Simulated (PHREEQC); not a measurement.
4.7 g of hydrous ferric oxide (600 m²/g; 0.2 weak and 0.005 strong sites per Fe, Dzombak-Morel constants, diffuse double layer) in 1 kg of water with 0.01 mol/kgw of an inert sodium salt and 0.006 mol/kgw CdCl2, 0.00013 mol/kgw CaCl2 and 2.6e-05 mol/kgw NaF, at 25 °C; the pH is set by adding NaOH or the inert anion's acid. Oxygen alone is held at its pressure in air (log pO2 = -0.68). CO2 from the air is kept out. No solid was allowed to form.

The numbers come from PHREEQC with the ion-association model, wateq4f.dat.

```
pH  Cd sorbed (%)  Ca sorbed (%)  F sorbed (%)
--  -------------  -------------  ------------
3             0.0            0.0          99.2
4             0.1            0.0          99.4
5             2.6            0.0          98.7
6             8.8            0.0          95.1
7            48.0            0.2          85.0
8            82.4            0.9          53.4
9            93.2            2.9          12.3
10           94.1            7.8           1.5
11           91.2           38.4           0.2
```

Along this series the solution becomes supersaturated in solids that the run did not let form, among them Cd(OH)2, CdOHCl. The oxide is taken as insoluble; below pH 4 it would dissolve.
